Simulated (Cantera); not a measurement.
An adiabatic, constant-pressure homogeneous reactor starts with C₂H₄ : O₂ : N₂ = 1 : 3 : 11.3 (molar parts), at 1500 K and 0.440 bar.

Detailed kinetics in Cantera: GRI-Mech 3.0 (53 species, 325 reactions). GRI-Mech 3.0 was tuned for natural gas; its chemistry of ethylene as a main component is partial and can be far from experiment.

### Question
Predict: time of steepest temperature rise; temperature at 0.200 s; equilibrium temperature; x(O₂) at 0.200 s; x(H₂O) at 0.200 s; x(NO) at 0.200 s; x(N₂O) at 0.200 s.

### Answer
```json
{
  "time_of_steepest_temperature_rise": "75.2 µs",
  "temperature at 0.200 s": "2746 K",
  "equilibrium_temperature": "2746 K",
  "x(O₂) at 0.200 s": "0.0268 (gas-phase equilibrium 0.0268)",
  "x(H₂O) at 0.200 s": "0.0915 (gas-phase equilibrium 0.0915)",
  "x(NO) at 0.200 s": "0.0114 (gas-phase equilibrium 0.0114)",
  "x(N₂O) at 0.200 s": "3.95e-7 (gas-phase equilibrium 3.95e-7)"
}
```
